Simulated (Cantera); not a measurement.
Standard-state values (1 bar) from the NASA 1993 polynomials, evaluated with Cantera. Values are per mole of reaction as written; species without (g) are pure solids or liquids, kept so even where they would boil at 1 bar. The tables hold silica as quartz up to 1696 K and as liquid above; real silica melts near 1996 K as cristobalite.

Task: Between 2173 and 2673 K, where is each reaction favourable under standard conditions?
- 1.333 V + O₂(g) ⇌ 0.6667 V₂O₃
- 4 Cu + O₂(g) ⇌ 2 Cu₂O
- Si + O₂(g) ⇌ SiO₂

Result: 
- 1.333 V + O₂(g) ⇌ 0.6667 V₂O₃: ΔG° is -462 kJ at 2173 K and -394 kJ at 2673 K; it stays negative (K > 1). ΔH° is -727 kJ and ΔS° -125 J/K at 2673 K.
- 4 Cu + O₂(g) ⇌ 2 Cu₂O: ΔG° is -56 kJ at 2173 K and -18 kJ at 2673 K; it stays negative (K > 1). ΔH° is -215 kJ and ΔS° -74 J/K at 2673 K.
- Si + O₂(g) ⇌ SiO₂: ΔG° is -518 kJ at 2173 K and -423 kJ at 2673 K; it stays negative (K > 1). ΔH° is -922 kJ and ΔS° -187 J/K at 2673 K.
